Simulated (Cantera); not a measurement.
Equilibrium for silicon etching in halogen gases: Si + HBr + H₂

Feed: 1 mol Si, 1.2 mol HBr, 0.27 mol H₂, at 133 Pa.

Method: chemical equilibrium by Gibbs-energy minimisation in Cantera with the NASA 1993 tables (ideal gas, pure condensed phases). Candidate condensed phases: Br₂, Si; 19 gas species. The tables' values for SiBr₃, SiBr are old estimates; treat these amounts as uncertain. Equilibrium is a limit: real reactors are often held back by kinetics, nucleation or transport.

```
T (K)   x H₂  x SiBr₂   x SiBr₄    x HBr      x Br   x SiBr₃  n Si(s)  n Si(l)
-----  -----  -------  --------  -------  --------  --------  -------  -------
523    0.743  1.32e-9     0.254  9.88e-5    <1e-12   3.47e-8    0.699        0
723    0.738  2.26e-5     0.251  0.00647  7.43e-10   3.47e-5    0.701        0
923    0.696  0.00510     0.228   0.0638   1.76e-6   0.00158    0.714        0
1123   0.554    0.114     0.108    0.210  0.000221    0.0108    0.690        0
1323   0.470    0.265   0.00486    0.250   0.00340   0.00585    0.597        0
1523   0.472    0.277  0.000162    0.229    0.0195   0.00161    0.585        0
1723   0.463    0.250   1.01e-5    0.206    0.0726  0.000508        0    0.609
```
x: gas mole fraction; n: condensed amount in mol.

From 523 K to 1523 K the condensed part is Si(s). At 1723 K the condensed part is Si(l). The main Si-bearing gas is SiBr₄ at 523 K and SiBr₂ at 1723 K. The share of Si in condensed phases is highest at 923 K (71.4 %) and lowest at 1523 K (58.5 %).
